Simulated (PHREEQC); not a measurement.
Part of a PHREEQC output (ion-association model, phreeqc.dat) (species under 1e-09 mol/kgw left out):

```
Initial solution 1.

-----------------------------Solution composition------------------------------

	Elements           Molality       Moles

	Cl                3.600e-05   3.600e-05
	K                 3.600e-05   3.600e-05
	N(-3)             1.900e-04   1.900e-04

----------------------------Description of solution----------------------------

                                       pH  =  10.262      Charge balance
                                       pe  =   4.000
    Specific Conductance (µS/cm,   8°C)  = 11
                        Density (g/cm³)  =   0.99982
                               Volume (L)  =   1.00019
                        Activity of water  =   1.000
                 Ionic strength (mol/kgw)  =   8.354e-05
                       Mass of water (kg)  =   1.000e+00
                 Total alkalinity (eq/kg)  =   1.900e-04
                       Temperature (°C)  =   8.50
                  Electrical balance (eq)  =  -3.141e-17
 Percent error, 100*(Cat-|An|)/(Cat+|An|)  =  -0.00
                               Iterations  =   6
                                  Total H  = 1.110131e+02
                                  Total O  = 5.550626e+01

----------------------------Distribution of species----------------------------

                                               Log       Log       Log    mole V
   Species          Molality    Activity  Molality  Activity     Gamma  cm³/mol

   OH-             4.754e-05   4.705e-05    -4.323    -4.327    -0.004     -5.17
   H2O             5.551e+01   1.000e+00     1.744    -0.000     0.000     18.02
Cl            3.600e-05
   Cl-             3.600e-05   3.563e-05    -4.444    -4.448    -0.004     17.24
K             3.600e-05
   K+              3.600e-05   3.563e-05    -4.444    -4.448    -0.004      8.29
N(-3)         1.900e-04
   NH3             1.425e-04   1.425e-04    -3.846    -3.846     0.000     23.37
   NH4+            4.754e-05   4.705e-05    -4.323    -4.327    -0.005     17.18

------------------------------Saturation indices-------------------------------

  Phase               SI** log IAP   log K(281 K,   1 atm)

  H2(g)           -28.55    -31.60   -3.05  H2
  H2O(g)           -1.95     -0.00    1.95  H2O
  NH3(g)           -6.01     -3.85    2.16  NH3
  O2(g)           -32.07    -34.82   -2.75  O2
  Sylvite          -9.71     -8.90    0.81  KCl

**For a gas, SI = log10(fugacity). Fugacity = pressure * phi / 1 atm.
  For ideal gases, phi = 1.
```

### Question
What share of the N does its main species hold, and what mean charge does dissolved N carry?

### Answer
NH3 holds 75 % of the N; over all its species the charge per N is 0.25.

Precipitation was switched off in this run. At this temperature some constants are extrapolated from 25 °C, and those without enthalpy data are left unchanged. Rows of some solids may be left out of the saturation table. The pe isn't typed and stays at its default of 4, so the indices of metals, sulfur and redox gases mean little. Solids whose constants lack an enthalpy keep their 25 °C log K in the table.
